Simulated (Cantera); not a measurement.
Source: NASA polynomial tables (part measured, part estimated), evaluated in Cantera. Values are per mole of reaction as written; species without (g) are pure solids or liquids, kept so even where they would boil at 1 bar.

2 Fe3O4 + NO2(g) = 3 Fe2O3 + NO(g)

```json
[
 {"T (K)": "648", "ΔH° (kJ)": "(withheld)", "ΔS° (J/K)": "(withheld)", "ΔG° (kJ)": "(withheld)", "log10 K": "(withheld)"},
 {"T (K)": "848", "ΔH° (kJ)": "-185.8", "ΔS° (J/K)": "-67.9", "ΔG° (kJ)": "-128.2", "log10 K": "7.90"},
 {"T (K)": "1048", "ΔH° (kJ)": "-180.4", "ΔS° (J/K)": "-62.3", "ΔG° (kJ)": "-115.2", "log10 K": "5.74"},
 {"T (K)": "1248", "ΔH° (kJ)": "(withheld)", "ΔS° (J/K)": "(withheld)", "ΔG° (kJ)": "(withheld)", "log10 K": "(withheld)"},
 {"T (K)": "1448", "ΔH° (kJ)": "-176.5", "ΔS° (J/K)": "-58.9", "ΔG° (kJ)": "-91.2", "log10 K": "3.29"},
 {"T (K)": "1648", "ΔH° (kJ)": "(withheld)", "ΔS° (J/K)": "(withheld)", "ΔG° (kJ)": "(withheld)", "log10 K": "(withheld)"}
]
```

**Question.** What belongs in the gaps?

**Answer.** 
- 648, ΔH° (kJ): -181.7
- 648, ΔS° (J/K): -62.0
- 648, ΔG° (kJ): -141.4
- 648, log10 K: 11.40
- 1248, ΔH° (kJ): -177.5
- 1248, ΔS° (J/K): -59.7
- 1248, ΔG° (kJ): -103.0
- 1248, log10 K: 4.31
- 1648, ΔH° (kJ): -175.6
- 1648, ΔS° (J/K): -58.3
- 1648, ΔG° (kJ): -79.4
- 1648, log10 K: 2.52
